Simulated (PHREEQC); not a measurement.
Part of a PHREEQC output (ion-association model, phreeqc.dat) (species under 1e-09 mol/kgw left out):

```
Initial solution 1.

-----------------------------Solution composition------------------------------

	Elements           Molality       Moles

	Ca                2.419e-03   2.419e-03
	Cl                4.407e-03   4.407e-03
	Cu(2)             6.541e-06   6.541e-06
	K                 1.811e-03   1.811e-03
	Mg                2.056e-03   2.056e-03
	Na                3.721e-03   3.721e-03
	S(6)              1.230e-02   1.230e-02

----------------------------Description of solution----------------------------

                                       pH  =   2.140
                                       pe  =   8.500
    Specific Conductance (µS/cm,  25°C)  = 4556
                        Density (g/cm³)  =   0.99840
                               Volume (L)  =   1.00325
                        Activity of water  =   0.999
                 Ionic strength (mol/kgw)  =   3.215e-02
                       Mass of water (kg)  =   1.000e+00
                 Total alkalinity (eq/kg)  =  -1.162e-02
                       Temperature (°C)  =  25.00
                  Electrical balance (eq)  =  -2.898e-03
 Percent error, 100*(Cat-|An|)/(Cat+|An|)  =  -6.75
                               Iterations  =   4
                                  Total H  = 1.110241e+02
                                  Total O  = 5.555543e+01

----------------------------Distribution of species----------------------------

                                               Log       Log       Log    mole V
   Species          Molality    Activity  Molality  Activity     Gamma  cm³/mol

   H+              8.313e-03   7.244e-03    -2.080    -2.140    -0.060      0.00
   H2O             5.551e+01   9.994e-01     1.744    -0.000     0.000     18.07
Ca            2.419e-03
   Ca+2            1.744e-03   9.210e-04    -2.758    -3.036    -0.277    -17.72
   CaSO4           6.390e-04   6.438e-04    -3.194    -3.191     0.003      7.50
   CaHSO4+         3.624e-05   3.066e-05    -4.441    -4.513    -0.073     (0)
Cl            4.407e-03
   Cl-             4.407e-03   3.710e-03    -2.356    -2.431    -0.075     18.21
   CuCl+           2.899e-08   2.445e-08    -7.538    -7.612    -0.074      0.78
Cu(2)         6.541e-06
   Cu+2            4.562e-06   2.448e-06    -5.341    -5.611    -0.270    -26.21
   CuSO4           1.950e-06   1.965e-06    -5.710    -5.707     0.003     13.09
   CuCl+           2.899e-08   2.445e-08    -7.538    -7.612    -0.074      0.78
K             1.811e-03
   K+              1.763e-03   1.482e-03    -2.754    -2.829    -0.075      9.13
   KSO4-           4.803e-05   4.094e-05    -4.318    -4.388    -0.069     34.24
Mg            2.056e-03
   Mg+2            1.379e-03   7.405e-04    -2.861    -3.130    -0.270    -21.41
   MgSO4           6.774e-04   6.824e-04    -3.169    -3.166     0.003      5.84
Na            3.721e-03
   Na+             3.649e-03   3.098e-03    -2.438    -2.509    -0.071     -1.27
   NaSO4-          7.161e-05   6.104e-05    -4.145    -4.214    -0.069     15.04
S(6)          1.230e-02
   SO4-2           7.557e-03   3.931e-03    -2.122    -2.406    -0.284     15.07
   HSO4-           3.273e-03   2.769e-03    -2.485    -2.558    -0.073     40.41
   MgSO4           6.774e-04   6.824e-04    -3.169    -3.166     0.003      5.84
   CaSO4           6.390e-04   6.438e-04    -3.194    -3.191     0.003      7.50
   NaSO4-          7.161e-05   6.104e-05    -4.145    -4.214    -0.069     15.04
   KSO4-           4.803e-05   4.094e-05    -4.318    -4.388    -0.069     34.24
   CaHSO4+         3.624e-05   3.066e-05    -4.441    -4.513    -0.073     (0)
   CuSO4           1.950e-06   1.965e-06    -5.710    -5.707     0.003     13.09

------------------------------Saturation indices-------------------------------

  Phase               SI** log IAP   log K(298 K,   1 atm)

  Gypsum           -0.86     -5.44   -4.58  CaSO4:2H2O
  H2(g)           -21.33    -24.43   -3.10  H2
  H2O(g)           -1.50     -0.00    1.50  H2O
  Halite           -6.51     -4.94    1.57  NaCl
  O2(g)           -40.63    -43.52   -2.89  O2
  Sylvite          -6.16     -5.26    0.90  KCl

**For a gas, SI = log10(fugacity). Fugacity = pressure * phi / 1 atm.
  For ideal gases, phi = 1.
```

Problem. What share of the Mg does its main species hold, and what mean charge does dissolved Mg carry?

Solution. Mg+2 holds 67 % of the Mg; over all its species the charge per Mg is 1.34.

Precipitation was switched off in this run. Rows of some solids may be left out of the saturation table.
